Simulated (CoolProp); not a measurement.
A single-stage vapour-compression cycle with the fluid: evaporating at 252.15 K (dew point), condensing at 312.15 K (bubble point), superheat 10 K, subcooling 2 K, compressor efficiency 0.9, no pressure losses. The same conditions are run with several fluids, on thermodynamics alone (safety and materials aside).

Values from CoolProp's reference Helmholtz-energy equation of state of each fluid (trans-2-butene: Lemmon 2005; sulfur dioxide: Gao 2016; R21: Platzer 1990; chlorine: Thol 2021; R404A: Lemmon 2003; CF3OCH3 (HFE-143m): Akasaka 2012). The equations of Platzer and Polt are older, rougher fits. Blends and air are pseudo-pure fits.

```
fluid               cooling COP  pressure ratio  discharge temperature (K)  refrigerating effect (kJ/kg)  volumetric capacity (kJ/m³)
------------------  -----------  --------------  -------------------------  ----------------------------  ---------------------------
trans-2-butene             3.06            8.82                      333.3                           308                          327
sulfur dioxide             2.96            10.1                 (withheld)                           325                          588
R21                        3.12            10.6                      372.3                    (withheld)                          260
chlorine                   2.94            6.42                      428.3                           228                         1330
R404A                      2.52            6.18                      332.4                           108                         1520
CF3OCH3 (HFE-143m)         2.82      (withheld)                      329.4                           139                          757
```

### Question
What belongs in the gaps?

### Answer

- sulfur dioxide, discharge temperature (K): 435.6
- R21, refrigerating effect (kJ/kg): 201
- CF3OCH3 (HFE-143m), pressure ratio: 7.49
